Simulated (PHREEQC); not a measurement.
Part of a PHREEQC output (ion-association model, phreeqc.dat) (species under 1e-09 mol/kgw left out):

```
Initial solution 1.

-----------------------------Solution composition------------------------------

	Elements           Molality       Moles

	B                 6.800e-05   6.800e-05
	Cl                8.600e-05   8.600e-05
	F                 1.200e-01   1.200e-01
	Na                1.200e-04   1.200e-04

----------------------------Description of solution----------------------------

                                       pH  =   1.979      Charge balance
                                       pe  =   4.000
    Specific Conductance (µS/cm,  19°C)  = 3623
                        Density (g/cm³)  =   0.99947
                               Volume (L)  =   1.00294
                        Activity of water  =   0.998
                 Ionic strength (mol/kgw)  =   1.166e-02
                       Mass of water (kg)  =   1.000e+00
                 Total alkalinity (eq/kg)  =  -1.200e-01
                       Temperature (°C)  =  19.00
                  Electrical balance (eq)  =  -1.605e-15
 Percent error, 100*(Cat-|An|)/(Cat+|An|)  =  -0.00
                               Iterations  =  11
                                  Total H  = 1.111322e+02
                                  Total O  = 5.550622e+01

----------------------------Distribution of species----------------------------

                                               Log       Log       Log    mole V
   Species          Molality    Activity  Molality  Activity     Gamma  cm³/mol

   H+              1.155e-02   1.050e-02    -1.938    -1.979    -0.041      0.00
   H2O             5.551e+01   9.978e-01     1.744    -0.001     0.000     18.04
B             6.800e-05
   BF4-            6.779e-05   6.077e-05    -4.169    -4.216    -0.047     (0)
   BF3OH-          2.108e-07   1.890e-07    -6.676    -6.724    -0.047     (0)
   BF2(OH)2-       2.196e-09   1.968e-09    -8.658    -8.706    -0.047     (0)
Cl            8.600e-05
   Cl-             8.600e-05   7.698e-05    -4.066    -4.114    -0.048     17.93
F             1.200e-01
   HF              1.050e-01   1.053e-01    -0.979    -0.978     0.001     12.20
   F-              8.323e-03   7.443e-03    -2.080    -2.128    -0.049     -1.34
   HF2-            3.188e-03   2.858e-03    -2.497    -2.544    -0.047     21.82
   BF4-            6.779e-05   6.077e-05    -4.169    -4.216    -0.047     (0)
   NaF             4.586e-07   4.598e-07    -6.339    -6.337     0.001      7.02
   BF3OH-          2.108e-07   1.890e-07    -6.676    -6.724    -0.047     (0)
   BF2(OH)2-       2.196e-09   1.968e-09    -8.658    -8.706    -0.047     (0)
Na            1.200e-04
   Na+             1.195e-04   1.074e-04    -3.922    -3.969    -0.047     -1.71
   NaF             4.586e-07   4.598e-07    -6.339    -6.337     0.001      7.02

------------------------------Saturation indices-------------------------------

  Phase               SI** log IAP   log K(292 K,   1 atm)

  H2(g)           -12.00    -15.08   -3.09  H2
  H2O(g)           -1.66     -0.00    1.66  H2O
  Halite           -9.65     -8.08    1.57  NaCl
  O2(g)           -61.35    -64.20   -2.85  O2

**For a gas, SI = log10(fugacity). Fugacity = pressure * phi / 1 atm.
  For ideal gases, phi = 1.
```

**Question.** What share of the F does its main species hold, and what mean charge does dissolved F carry?

**Answer.** HF holds 88 % of the F; over all its species the charge per F is -0.10.

No solid was allowed to form. Real BF4- forms and hydrolyses slowly; the run takes it at equilibrium. Rows of some solids may be left out of the saturation table. The pe isn't typed and stays at its default of 4, so the indices of metals, sulfur and redox gases mean little. The printed conductance leaves out ions that have no diffusion coefficient in the database.
